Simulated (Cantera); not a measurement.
A Cantera script and its output.

```python
import numpy as np
import cantera as ct

gas = ct.Solution("gri30.yaml")
gas.TPX = 2250, 2666, {'CH4': 0.018, 'H2': 1, 'CO2': 0.029}
inlet = ct.Reservoir(gas, clone=True)

reactor = ct.IdealGasConstPressureReactor(gas, energy="off", clone=False)
exhaust = ct.Reservoir(gas, clone=True)
tau = [1.1, 0.59, 0.32, 0.17, 0.094, 0.051, 0.027, 0.015, 0.008, 0.0043, 0.0023][0]
for a, b in ((inlet, reactor), (reactor, exhaust)):
    ct.MassFlowController(a, b, mdot=lambda t: reactor.mass / tau)
net = ct.ReactorNet([reactor])
show = ['CH4', 'H2', 'CO2', 'C2H6', 'CO', 'H2O2', 'CH2O']

rows = []
print(f"{'tau/s':>10s}{'T/K':>9s}" + "".join(f"{s:>11s}" for s in show))
for tau in [1.1, 0.59, 0.32, 0.17, 0.094, 0.051, 0.027, 0.015, 0.008, 0.0043, 0.0023]:
    net.initial_time = 0.0
    net.advance(30 * tau)
    before = gas.X
    net.advance(40 * tau)
    drift = np.max(np.abs(gas.X - before) / (gas.X + 1e-9))
    rows.append([gas.T, *gas[show].X, drift])
    print(f"{tau:10.3e}{gas.T:9.1f}" + "".join(f"{x:11.3e}" for x in gas[show].X))
```

It prints:

```
     tau/s      T/K        CH4         H2        CO2       C2H6         CO       H2O2       CH2O
 1.100e+00   2250.0  1.348e-04  9.151e-01  9.959e-05  3.270e-10  4.192e-02  4.343e-13  2.847e-08
 5.900e-01   2250.0  2.531e-04  9.175e-01  1.169e-04  1.057e-09  4.105e-02  4.348e-13  4.838e-08
 3.200e-01   2250.0  4.383e-04  9.193e-01  1.490e-04  2.901e-09  3.954e-02  4.754e-13  7.965e-08
 1.700e-01   2250.0  7.335e-04  9.204e-01  2.099e-04  7.375e-09  3.730e-02  5.515e-13  1.305e-07
 9.400e-02   2250.0  1.150e-03  9.210e-01  3.148e-04  1.646e-08  3.478e-02  6.333e-13  2.007e-07
 5.100e-02   2250.0  1.791e-03  9.214e-01  5.210e-04  3.588e-08  3.209e-02  6.944e-13  2.996e-07
 2.700e-02   2250.0  2.800e-03  9.220e-01  9.529e-04  7.757e-08  2.953e-02  6.993e-13  4.301e-07
 1.500e-02   2250.0  4.171e-03  9.228e-01  1.748e-03  1.517e-07  2.738e-02  6.441e-13  5.707e-07
 8.000e-03   2250.0  6.221e-03  9.245e-01  3.404e-03  2.882e-07  2.486e-02  5.398e-13  7.298e-07
 4.300e-03   2250.0  8.826e-03  9.275e-01  6.452e-03  4.757e-07  2.139e-02  4.163e-13  8.691e-07
 2.300e-03   2250.0  1.173e-02  9.329e-01  1.152e-02  6.288e-07  1.615e-02  2.951e-13  9.358e-07
```

Cantera simulation using GRI-Mech 3.0 (53 species, 325 reactions); the numbers are that mechanism's predictions, not measurements. Radical loss at walls, strong at low pressure, is not modelled.
